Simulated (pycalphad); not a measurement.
Al-Cu solution, phase fcc, at 600 K; mixing quantities and activities refer to the pure elements in the same phase at that temperature, stable or not. Over part of the range this solution is metastable.

All values are pycalphad results on the COST 507 light-alloy database (1999) (1 atm), not direct measurements. The data set is of 1999 and partly superseded.

At x(Cu) = 0.02, 0.05, 0.1, 0.2 the phase splits in two (miscibility gap), and those rows are left out. 

```csv
x(Cu),ΔH mix (kJ/mol),ΔG mix (kJ/mol),excess S (J/mol/K),a(Al),a(Cu)
0.3,-7.96,-10.85,-0.25,0.942,0.000813
0.4,[?],[?],-0.38,[?],[?]
0.5,-13.38,-16.54,-0.50,0.237,0.00558
0.6,-14.69,-17.70,-0.58,0.0452,0.0213
0.7,-14.44,-17.14,-0.59,0.00353,0.0831
0.8,-12.20,-14.39,-0.51,9.15e-5,0.278
0.9,[?],[?],-0.32,[?],[?]
0.95,-4.15,-5.03,-0.18,1.98e-8,0.880
0.98,-1.75,-2.20,-0.08,1.36e-9,0.968
```

Question: Fill in the missing entries.

Answer: 
- 0.4, ΔH mix (kJ/mol): -10.98
- 0.4, ΔG mix (kJ/mol): -14.11
- 0.4, a(Al): 0.612
- 0.4, a(Cu): 0.00177
- 0.9, ΔH mix (kJ/mol): -7.53
- 0.9, ΔG mix (kJ/mol): -8.96
- 0.9, a(Al): 5.69e-7
- 0.9, a(Cu): 0.672
